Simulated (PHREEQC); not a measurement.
PHREEQC input (ion-association model, phreeqc.dat):

```
SOLUTION 1
  temp 25
  units mol/kgw
  pH 7 charge
  S(6) 0.013
  K 0.026
  S(-2) 0.0008
  N(-3) 0.0008
  Cl 0.28
END
```

Output:

```
Initial solution 1.

-----------------------------Solution composition------------------------------

	Elements           Molality       Moles

	Cl                2.800e-01   2.800e-01
	K                 2.600e-02   2.600e-02
	N(-3)             8.000e-04   8.000e-04
	S(-2)             8.000e-04   8.000e-04
	S(6)              1.300e-02   1.300e-02

----------------------------Description of solution----------------------------

                                       pH  =   0.678      Charge balance
                                       pe  =   4.000
    Specific Conductance (µS/cm,  25°C)  = 89263
                        Density (g/cm³)  =   1.00355
                               Volume (L)  =   1.00894
                        Activity of water  =   0.990
                 Ionic strength (mol/kgw)  =   2.962e-01
                       Mass of water (kg)  =   1.000e+00
                 Total alkalinity (eq/kg)  =  -2.792e-01
                       Temperature (°C)  =  25.00
                  Electrical balance (eq)  =   3.860e-17
 Percent error, 100*(Cat-|An|)/(Cat+|An|)  =   0.00
                               Iterations  =   9
                                  Total H  = 1.112964e+02
                                  Total O  = 5.555822e+01

---------------------------------Redox couples---------------------------------

	Redox couple             pe  Eh (volts)

	S(-2)/S(6)           4.1877      0.2477

----------------------------Distribution of species----------------------------

                                               Log       Log       Log    mole V
   Species          Molality    Activity  Molality  Activity     Gamma  cm³/mol

   H+              2.679e-01   2.097e-01    -0.572    -0.678    -0.106      0.00
   OH-             7.081e-14   4.779e-14   -13.150   -13.321    -0.171     -3.30
   H2O             5.551e+01   9.900e-01     1.744    -0.004     0.000     18.07
Cl            2.800e-01
   Cl-             2.800e-01   1.922e-01    -0.553    -0.716    -0.163     18.55
H(0)          5.815e-13
   H2              2.907e-13   3.113e-13   -12.537   -12.507     0.030     28.61
K             2.600e-02
   K+              2.593e-02   1.768e-02    -1.586    -1.753    -0.166      9.42
   KSO4-           7.003e-05   5.058e-05    -4.155    -4.296    -0.141     34.59
N(-3)         8.000e-04
   NH4+            7.963e-04   5.120e-04    -3.099    -3.291    -0.192     18.30
   NH4SO4-         3.660e-06   2.686e-06    -5.437    -5.571    -0.134     38.81
   NH3             1.300e-12   1.391e-12   -11.886   -11.857     0.030     24.42
O(0)          0.000e+00
   O2              0.000e+00   0.000e+00   -67.405   -67.375     0.030     30.40
S(-2)         8.000e-04
   H2S             8.000e-04   8.565e-04    -3.097    -3.067     0.030     37.16
   HS-             6.922e-10   4.672e-10    -9.160    -9.331    -0.171     21.09
   S-2             1.038e-21   2.691e-22   -20.984   -21.570    -0.586     (0)
S(6)          1.300e-02
   HSO4-           1.131e-02   8.301e-03    -1.946    -2.081    -0.134     40.74
   SO4-2           1.614e-03   4.072e-04    -2.792    -3.390    -0.598     16.45
   KSO4-           7.003e-05   5.058e-05    -4.155    -4.296    -0.141     34.59
   NH4SO4-         3.660e-06   2.686e-06    -5.437    -5.571    -0.134     38.81

------------------------------Saturation indices-------------------------------

  Phase               SI** log IAP   log K(298 K,   1 atm)

  H2(g)            -9.41    -12.51   -3.10  H2
  H2O(g)           -1.51     -0.00    1.50  H2O
  H2S(g)           -2.02    -10.01   -7.99  H2S
  NH3(g)          -13.65    -11.86    1.80  NH3
  O2(g)           -64.48    -67.37   -2.89  O2
  Sulfur            1.41      6.29    4.88  S
  Sylvite          -3.37     -2.47    0.90  KCl

**For a gas, SI = log10(fugacity). Fugacity = pressure * phi / 1 atm.
  For ideal gases, phi = 1.
```

No solid was allowed to form. Rows of some solids may be left out of the saturation table. The pe isn't typed and stays at its default of 4, so the indices of metals, sulfur and redox gases mean little.
